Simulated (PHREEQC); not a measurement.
PHREEQC input (ion-association model, wateq4f.dat):

```
SOLUTION 1
  temp 15
  units mol/kgw
  pH 7 charge
  N(5) 0.044
  Cu(2) 0.022
  B 0.00037
  F 0.00148
  Cl 0.16
  K 0.16
END
```

Output (species under 1e-10 mol/kgw left out):

```
Initial solution 1.

-----------------------------Solution composition------------------------------

	Elements           Molality       Moles

	B                 3.700e-04   3.700e-04
	Cl                1.600e-01   1.600e-01
	Cu(2)             2.200e-02   2.200e-02
	F                 1.480e-03   1.480e-03
	K                 1.600e-01   1.600e-01
	N(5)              4.400e-02   4.400e-02

----------------------------Description of solution----------------------------

                                       pH  =   3.130      Charge balance
                                       pe  =   4.000
                        Activity of water  =   0.993
                 Ionic strength (mol/kgw)  =   2.233e-01
                       Mass of water (kg)  =   1.000e+00
                 Total alkalinity (eq/kg)  =  -1.480e-03
                       Temperature (°C)  =  15.00
                  Electrical balance (eq)  =   3.802e-17
 Percent error, 100*(Cat-|An|)/(Cat+|An|)  =   0.00
                               Iterations  =  10
                                  Total H  = 1.110150e+02
                                  Total O  = 5.563930e+01

----------------------------Distribution of species----------------------------

                                               Log       Log       Log    mole V
   Species          Molality    Activity  Molality  Activity     Gamma  cm³/mol

   H+              9.314e-04   7.412e-04    -3.031    -3.130    -0.099      0.00
   H2O             5.551e+01   9.934e-01     1.744    -0.003     0.000     18.03
B             3.700e-04
   H3BO3           3.556e-04   3.744e-04    -3.449    -3.427     0.022     (0)
   BF4-            5.661e-06   3.818e-06    -5.247    -5.418    -0.171     (0)
   BF2(OH)2-       5.465e-06   3.686e-06    -5.262    -5.433    -0.171     (0)
   BF3OH-          3.151e-06   2.125e-06    -5.502    -5.673    -0.171     (0)
   BF(OH)3-        1.156e-07   7.799e-08    -6.937    -7.108    -0.171     (0)
   H2BO3-          3.567e-10   2.406e-10    -9.448    -9.619    -0.171     (0)
Cl            1.600e-01
   Cl-             1.582e-01   1.119e-01    -0.801    -0.951    -0.151     (0)
   CuCl+           1.654e-03   1.180e-03    -2.781    -2.928    -0.147     (0)
   CuCl2           6.023e-05   6.341e-05    -4.220    -4.198     0.022     (0)
   CuCl3-          2.936e-08   2.095e-08    -7.532    -7.679    -0.147     (0)
Cu(2)         2.200e-02
   Cu+2            2.020e-02   6.505e-03    -1.695    -2.187    -0.492     (0)
   CuCl+           1.654e-03   1.180e-03    -2.781    -2.928    -0.147     (0)
   CuF+            8.418e-05   6.278e-05    -4.075    -4.202    -0.127     (0)
   CuCl2           6.023e-05   6.341e-05    -4.220    -4.198     0.022     (0)
   CuOH+           1.222e-07   8.718e-08    -6.913    -7.060    -0.147     (0)
   CuCl3-          2.936e-08   2.095e-08    -7.532    -7.679    -0.147     (0)
   Cu2(OH)2+2      3.849e-09   1.191e-09    -8.415    -8.924    -0.510     (0)
   Cu(OH)2         2.319e-10   2.441e-10    -9.635    -9.612     0.022     (0)
F             1.480e-03
   F-              8.311e-04   5.832e-04    -3.080    -3.234    -0.154     (0)
   HF              5.163e-04   5.436e-04    -3.287    -3.265     0.022     (0)
   CuF+            8.418e-05   6.278e-05    -4.075    -4.202    -0.127     (0)
   BF4-            5.661e-06   3.818e-06    -5.247    -5.418    -0.171     (0)
   BF2(OH)2-       5.465e-06   3.686e-06    -5.262    -5.433    -0.171     (0)
   BF3OH-          3.151e-06   2.125e-06    -5.502    -5.673    -0.171     (0)
   HF2-            1.584e-06   1.111e-06    -5.800    -5.954    -0.154     (0)
   H2F2            1.040e-06   1.095e-06    -5.983    -5.961     0.022     (0)
   BF(OH)3-        1.156e-07   7.799e-08    -6.937    -7.108    -0.171     (0)
K             1.600e-01
   K+              1.600e-01   1.131e-01    -0.796    -0.946    -0.151     (0)
N(5)          4.400e-02
   NO3-            4.400e-02   3.030e-02    -1.357    -1.519    -0.162     (0)

------------------------------Saturation indices-------------------------------

  Phase               SI** log IAP   log K(288 K,   1 atm)

  Atacamite        -3.76      4.06    7.82  Cu2(OH)3Cl
  Cu(OH)2          -4.96      4.07    9.03  Cu(OH)2
  Cu2(OH)3NO3      -6.19      3.49    9.68  Cu2(OH)3NO3
  CuF2             -8.37     -8.66   -0.28  CuF2
  CuF2:2H2O        -4.20     -8.66   -4.46  CuF2:2H2O
  H2(g)           -14.26    -17.37   -3.11  H2
  H2O(g)           -1.78     -0.00    1.78  H2O
  Melanothallite   -8.13     -4.09    4.04  CuCl2
  O2(g)           -58.18    -60.99   -2.81  O2
  Tenorite         -3.94      4.07    8.01  CuO

**For a gas, SI = log10(fugacity). Fugacity = pressure * phi / 1 atm.
  For ideal gases, phi = 1.
```

No solid was allowed to form. Real BF4- forms and hydrolyses slowly; the run takes it at equilibrium. Rows of some solids may be left out of the saturation table. The pe isn't typed and stays at its default of 4, so the indices of metals, sulfur and redox gases mean little. Solids whose constants lack an enthalpy keep their 25 °C log K in the table.
